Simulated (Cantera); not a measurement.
# Reactions in the system Ca-H-O

Cantera with NASA thermochemical tables; ideal gases at 1 bar, condensed phases pure. Values are per mole of reaction as written; species without (g) are pure solids or liquids, kept so even where they would boil at 1 bar.

3 Ca(OH)2 + O3(g) ⇌ 3 CaO + 6 OH(g)

```csv
T (K),ΔH° (kJ),ΔS° (J/K),ΔG° (kJ),log10 K
598,1139.4,711.4,714.0,-62.36
648,1137.1,707.8,678.5,-54.69
698,1134.7,704.1,643.2,-48.13
748,1132.0,700.5,608.1,-42.46
798,1129.2,696.8,573.1,-37.52
848,1126.3,693.3,538.4,-33.16
898,1123.2,689.7,503.8,-29.31
948,1120.0,686.3,469.4,-25.86
998,1116.8,683.0,435.2,-22.78
```

3 Ca(OH)2 ⇌ 6 H(g) + 3 Ca + 2 O3(g)

```csv
T (K),ΔH° (kJ),ΔS° (J/K),ΔG° (kJ),log10 K
598,4549.5,1043.8,3925.4,-342.87
648,4549.3,1043.3,3873.2,-312.21
698,4549.0,1043.0,3821.0,-285.94
748,4551.3,1046.2,3768.8,-263.18
798,4550.5,1045.1,3716.5,-243.27
848,4549.6,1044.0,3664.3,-225.71
898,4548.6,1042.8,3612.1,-210.10
948,4547.5,1041.7,3560.0,-196.15
998,4546.5,1040.6,3507.9,-183.60
```

H2O2(g) + Ca(g) ⇌ Ca(OH)2

```json
[
 {"T (K)": "598", "ΔH° (kJ)": "-1018.2", "ΔS° (J/K)": "-284.6", "ΔG° (kJ)": "-848.0", "log10 K": "74.07"},
 {"T (K)": "648", "ΔH° (kJ)": "-1016.5", "ΔS° (J/K)": "-281.9", "ΔG° (kJ)": "-833.9", "log10 K": "67.22"},
 {"T (K)": "698", "ΔH° (kJ)": "-1014.9", "ΔS° (J/K)": "-279.4", "ΔG° (kJ)": "-819.9", "log10 K": "61.35"},
 {"T (K)": "748", "ΔH° (kJ)": "-1013.2", "ΔS° (J/K)": "-277.1", "ΔG° (kJ)": "-805.9", "log10 K": "56.28"},
 {"T (K)": "798", "ΔH° (kJ)": "-1011.5", "ΔS° (J/K)": "-274.9", "ΔG° (kJ)": "-792.1", "log10 K": "51.85"},
 {"T (K)": "848", "ΔH° (kJ)": "-1009.8", "ΔS° (J/K)": "-272.8", "ΔG° (kJ)": "-778.5", "log10 K": "47.95"},
 {"T (K)": "898", "ΔH° (kJ)": "-1008.0", "ΔS° (J/K)": "-270.8", "ΔG° (kJ)": "-764.9", "log10 K": "44.49"},
 {"T (K)": "948", "ΔH° (kJ)": "-1006.3", "ΔS° (J/K)": "-268.9", "ΔG° (kJ)": "-751.4", "log10 K": "41.40"},
 {"T (K)": "998", "ΔH° (kJ)": "-1004.5", "ΔS° (J/K)": "-267.1", "ΔG° (kJ)": "-738.0", "log10 K": "38.62"}
]
```
